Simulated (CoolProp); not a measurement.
A single-stage vapour-compression cycle with the fluid: evaporating at 288.15 K (dew point), condensing at 332.15 K (bubble point), superheat 2 K, subcooling 0 K, compressor efficiency 0.6, no pressure losses. The same conditions are run with several fluids, on thermodynamics alone (safety and materials aside).

The numbers come from the reference Helmholtz-energy equation of state of each fluid (trans-2-butene: Lemmon 2005; n-perfluorobutane: Gao 2022; R22: Kamei 1995; R11: Jacobsen 1992; propylene: Lemmon 2013; R1234ze(Z): Akasaka 2019) in CoolProp.

```json
[
 {"fluid": "trans-2-butene", "cooling COP": "3.24", "pressure ratio": "3.60", "discharge temperature (K)": "351.1", "refrigerating effect (kJ/kg)": "289", "volumetric capacity (kJ/m³)": "1200"},
 {"fluid": "n-perfluorobutane", "cooling COP": "2.30", "pressure ratio": "3.67", "discharge temperature (K)": "332.1", "refrigerating effect (kJ/kg)": "42.0", "volumetric capacity (kJ/m³)": "857"},
 {"fluid": "R22", "cooling COP": "2.95", "pressure ratio": "3.01", "discharge temperature (K)": "370.9", "refrigerating effect (kJ/kg)": "136", "volumetric capacity (kJ/m³)": "4470"},
 {"fluid": "R11", "cooling COP": "3.41", "pressure ratio": "4.14", "discharge temperature (K)": "365.6", "refrigerating effect (kJ/kg)": "146", "volumetric capacity (kJ/m³)": "631"},
 {"fluid": "propylene", "cooling COP": "2.80", "pressure ratio": "2.78", "discharge temperature (K)": "357.1", "refrigerating effect (kJ/kg)": "232", "volumetric capacity (kJ/m³)": "4300"},
 {"fluid": "R1234ze(Z)", "cooling COP": "3.24", "pressure ratio": "4.06", "discharge temperature (K)": "352.8", "refrigerating effect (kJ/kg)": "156", "volumetric capacity (kJ/m³)": "968"}
]
```

The compression ends wet for: n-perfluorobutane.
